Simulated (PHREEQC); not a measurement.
PHREEQC input (ion-association model, wateq4f.dat):

```
SOLUTION 1
  temp 25
  units mol/kgw
  pH 7 charge
  Cl 0.0019
  Pb 0.00095
  N(5) 0.0696
  K 0.0036
  Fe(3) 0.022
END
```

Output (species under 1e-08 mol/kgw left out):

```
Initial solution 1.

-----------------------------Solution composition------------------------------

	Elements           Molality       Moles

	Cl                1.900e-03   1.900e-03
	Fe(3)             2.200e-02   2.200e-02
	K                 3.600e-03   3.600e-03
	N(5)              6.960e-02   6.960e-02
	Pb                9.500e-04   9.500e-04

----------------------------Description of solution----------------------------

                                       pH  =   2.046      Charge balance
                                       pe  =   4.000
                        Activity of water  =   0.998
                 Ionic strength (mol/kgw)  =   1.302e-01
                       Mass of water (kg)  =   1.000e+00
                 Total alkalinity (eq/kg)  =  -4.400e-02
                       Temperature (°C)  =  25.00
                  Electrical balance (eq)  =  -1.931e-10
 Percent error, 100*(Cat-|An|)/(Cat+|An|)  =  -0.00
                               Iterations  =  10
                                  Total H  = 1.110345e+02
                                  Total O  = 5.572606e+01

----------------------------Distribution of species----------------------------

                                               Log       Log       Log    mole V
   Species          Molality    Activity  Molality  Activity     Gamma  cm³/mol

   H+              1.104e-02   8.993e-03    -1.957    -2.046    -0.089      0.00
   H2O             5.551e+01   9.982e-01     1.744    -0.001     0.000     18.07
Cl            1.900e-03
   Cl-             1.689e-03   1.258e-03    -2.772    -2.900    -0.128     (0)
   FeCl+2          1.938e-04   6.687e-05    -3.713    -4.175    -0.462     (0)
   PbCl+           1.576e-05   1.208e-05    -4.802    -4.918    -0.115     (0)
   FeCl2+          4.900e-07   3.757e-07    -6.310    -6.425    -0.115     (0)
   PbCl2           2.338e-08   2.409e-08    -7.631    -7.618     0.013     (0)
Fe(3)         2.200e-02
   Fe+3            1.114e-02   1.760e-03    -1.953    -2.754    -0.801     (0)
   FeOH+2          3.657e-03   1.262e-03    -2.437    -2.899    -0.462     (0)
   Fe2(OH)2+4      2.998e-03   4.284e-05    -2.523    -4.368    -1.845     (0)
   Fe3(OH)4+5      3.168e-04   4.150e-07    -3.499    -6.382    -2.883     (0)
   FeCl+2          1.938e-04   6.687e-05    -3.713    -4.175    -0.462     (0)
   Fe(OH)2+        6.004e-05   4.637e-05    -4.222    -4.334    -0.112     (0)
   FeCl2+          4.900e-07   3.757e-07    -6.310    -6.425    -0.115     (0)
K             3.600e-03
   K+              3.600e-03   2.680e-03    -2.444    -2.572    -0.128     (0)
N(5)          6.960e-02
   NO3-            6.936e-02   5.074e-02    -1.159    -1.295    -0.136     (0)
   PbNO3+          2.362e-04   1.811e-04    -3.627    -3.742    -0.115     (0)
Pb            9.500e-04
   Pb+2            6.980e-04   2.413e-04    -3.156    -3.617    -0.461     (0)
   PbNO3+          2.362e-04   1.811e-04    -3.627    -3.742    -0.115     (0)
   PbCl+           1.576e-05   1.208e-05    -4.802    -4.918    -0.115     (0)
   PbCl2           2.338e-08   2.409e-08    -7.631    -7.618     0.013     (0)

------------------------------Saturation indices-------------------------------

  Phase               SI** log IAP   log K(298 K,   1 atm)

  Cotunnite        -4.65     -9.42   -4.77  PbCl2
  Fe(OH)2.7Cl.3     4.94      1.90   -3.04  Fe(OH)2.7Cl0.3
  Fe(OH)3(a)       -1.51      3.38    4.89  Fe(OH)3
  Goethite          4.38      3.38   -1.00  FeOOH
  H2(g)           -12.09    -15.24   -3.15  H2
  H2O(g)           -1.51     -0.00    1.51  H2O
  Hematite         10.77      6.77   -4.01  Fe2O3
  Litharge        -12.25      0.47   12.72  PbO
  Maghemite         0.38      6.77    6.39  Fe2O3
  Massicot        -12.44      0.47   12.91  PbO
  Minium          -60.18     13.51   73.69  Pb3O4
  O2(g)           -59.00    -61.90   -2.89  O2
  Pb(OH)2          -7.68      0.47    8.15  Pb(OH)2
  Pb2O(OH)2       -25.25      0.95   26.20  PbO:Pb(OH)2
  Pb2O3           -48.00     13.04   61.04  Pb2O3
  PbMetal         -15.89    -11.62    4.27  Pb
  PbO:0.3H2O      -12.51      0.47   12.98  PbO:0.33H2O
  Plattnerite     -36.73     12.57   49.30  PbO2

**For a gas, SI = log10(fugacity). Fugacity = pressure * phi / 1 atm.
  For ideal gases, phi = 1.
```

This is a speciation only: nothing precipitates in the calculation. Saturation is exceeded, for instance for Hematite (slow to form), Goethite (slow to form); the values hold only as long as no solid forms. Complexes and solids missing from the database can't appear. Rows of some solids may be left out of the saturation table. The pe isn't typed and stays at its default of 4, so the indices of metals, sulfur and redox gases mean little.
